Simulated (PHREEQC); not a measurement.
Part of a PHREEQC output (ion-association model, wateq4f.dat) (species under 1e-09 mol/kgw left out):

```
Initial solution 1.

-----------------------------Solution composition------------------------------

	Elements           Molality       Moles

	Al                4.200e-03   4.200e-03
	Mn(2)             1.100e-03   1.100e-03
	S(6)              9.840e-02   9.840e-02

----------------------------Description of solution----------------------------

                                       pH  =   1.058      Charge balance
                                       pe  =   4.000
                        Activity of water  =   0.996
                 Ionic strength (mol/kgw)  =   1.368e-01
                       Mass of water (kg)  =   1.000e+00
                 Total alkalinity (eq/kg)  =  -1.820e-01
                       Temperature (°C)  =  25.00
                  Electrical balance (eq)  =   2.510e-12
 Percent error, 100*(Cat-|An|)/(Cat+|An|)  =   0.00
                               Iterations  =  15
                                  Total H  = 1.111944e+02
                                  Total O  = 5.589982e+01

----------------------------Distribution of species----------------------------

                                               Log       Log       Log    mole V
   Species          Molality    Activity  Molality  Activity     Gamma  cm³/mol

   H+              1.077e-01   8.750e-02    -0.968    -1.058    -0.090      0.00
   H2O             5.551e+01   9.965e-01     1.744    -0.002     0.000     18.07
Al            4.200e-03
   AlSO4+          2.877e-03   2.172e-03    -2.541    -2.663    -0.122     (0)
   Al+3            6.741e-04   1.042e-04    -3.171    -3.982    -0.811     (0)
   Al(SO4)2-       5.998e-04   4.529e-04    -3.222    -3.344    -0.122     (0)
   AlHSO4+2        4.941e-05   1.686e-05    -4.306    -4.773    -0.467     (0)
   AlOH+2          3.365e-08   1.179e-08    -7.473    -7.929    -0.456     (0)
Mn(2)         1.100e-03
   Mn+2            7.769e-04   2.844e-04    -3.110    -3.546    -0.436     (0)
   MnSO4           3.231e-04   3.335e-04    -3.491    -3.477     0.014     (0)
S(6)          9.840e-02
   HSO4-           7.428e-02   5.609e-02    -1.129    -1.251    -0.122     (0)
   SO4-2           1.968e-02   6.593e-03    -1.706    -2.181    -0.475     (0)
   AlSO4+          2.877e-03   2.172e-03    -2.541    -2.663    -0.122     (0)
   Al(SO4)2-       5.998e-04   4.529e-04    -3.222    -3.344    -0.122     (0)
   MnSO4           3.231e-04   3.335e-04    -3.491    -3.477     0.014     (0)
   AlHSO4+2        4.941e-05   1.686e-05    -4.306    -4.773    -0.467     (0)

------------------------------Saturation indices-------------------------------

  Phase               SI** log IAP   log K(298 K,   1 atm)

  Al(OH)3(a)      -11.61     -0.81   10.80  Al(OH)3
  Basaluminite    -30.25     -7.55   22.70  Al4(OH)10SO4
  Birnessite      -34.92      8.68   43.60  MnO2
  Boehmite         -9.40     -0.81    8.58  AlOOH
  Diaspore         -7.69     -0.81    6.88  AlOOH
  Gibbsite         -8.92     -0.81    8.11  Al(OH)3
  H2(g)           -10.12    -13.27   -3.15  H2
  H2O(g)           -1.51     -0.00    1.51  H2O
  Hausmannite     -55.21      5.82   61.03  Mn3O4
  Jurbanite        -1.88     -5.11   -3.23  AlOHSO4
  Manganite       -21.72      3.62   25.34  MnOOH
  MnSO4            -8.40     -5.73    2.67  MnSO4
  Nsutite         -33.88      8.68   42.56  MnO2
  O2(g)           -62.96    -65.85   -2.89  O2
  Pyrochroite     -16.63     -1.43   15.20  Mn(OH)2
  Pyrolusite      -32.70      8.68   41.38  MnO2

**For a gas, SI = log10(fugacity). Fugacity = pressure * phi / 1 atm.
  For ideal gases, phi = 1.
```

### Question
What share of the Mn does its main species hold, and what mean charge does dissolved Mn carry?

### Answer
Mn+2 holds 71 % of the Mn; over all its species the charge per Mn is 1.41.

This is a speciation only: nothing precipitates in the calculation. Rows of some solids may be left out of the saturation table. The pe isn't typed and stays at its default of 4, so the indices of metals, sulfur and redox gases mean little.
